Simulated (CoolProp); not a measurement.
CF3OCH3 (HFE-143m) at several states: fugacity coefficient from the reference equation and from simpler models built on Tc = 104.8 °C, pc = 3.645 MPa, ω = 0.289; each cubic takes its own stable root.

The numbers come from the reference Helmholtz-energy equation of state, Akasaka 2012 in CoolProp.

```tsv
T (°C)	p (MPa)	phase	reference
8.15	0.986	liquid	0.3177
74.35	0.373	gas	0.9493
-9.35	7.2	liquid	0.03063
65.15	0.0911	gas	0.9863
83.05	0.0158	gas	0.9980
```

Question: How far does each simpler model (van der Waals, Redlich-Kwong, Soave-Redlich-Kwong, Peng-Robinson) lie from the reference over these 5 states: mean and median of the absolute difference, and the worst?

Answer: 
- van der Waals: mean 100.0 %, median 1.4 %, worst +334.2 % at -9.35 °C and 7.2 MPa
- Redlich-Kwong: mean 26.4 %, median 0.7 %, worst +79.0 % at -9.35 °C and 7.2 MPa
- Soave-Redlich-Kwong: mean 2.2 %, median 0.5 %, worst +7.1 % at -9.35 °C and 7.2 MPa
- Peng-Robinson: mean 0.9 %, median 0.1 %, worst +2.7 % at -9.35 °C and 7.2 MPa

At some of these states van der Waals gives the other phase, because its saturation line lies elsewhere.
